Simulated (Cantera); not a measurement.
An isothermal, constant-pressure homogeneous reactor starts with CH4 : CO2 : H2 : N2 = 1 : 0.53 : 0.15 : 0.085 (molar parts), at 1625 K and 3.30 bar.

Computed with Cantera and GRI-Mech 3.0 (53 species, 325 reactions). GRI-Mech 3.0 stops at C3 and has no aromatics, soot or wall deposition, so with more carbon than oxygen in the feed, carbon stays in small species such as C2H2 where larger ones or solid carbon would form.

One state of this run: x CH4 = 0.0607; x CO2 = 2.37e-6; x H2 = 0.523; x OH = 2.55e-11; x HO2 = <1e-12; x H = 2.83e-5; x C2H4 = 0.00608. x: mole fraction; the columns are a selection and need not sum to one.

**Question.** Which value of t (s) does it belong to?
A) 0.141
B) 0.0217
C) 0.0554
D) 39.2

**Answer.** D, 39.2
